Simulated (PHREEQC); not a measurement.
A solution holds 0.079 mol CuCl2, 0.26 mol H2SO4 and 0.00087 mol FeCl3 per kg of water, at 25 °C. Closed to the air; pH follows from the charge balance.

The numbers come from PHREEQC with the ion-association model, phreeqc.dat.

Problem. Give the saturation index SI = log(IAP/K) of Goethite (FeOOH), Hematite (Fe2O3), before anything precipitates. Which could form?

Solution. Goethite -2.69; Hematite -3.36. All of them are undersaturated. (pH 0.63.)
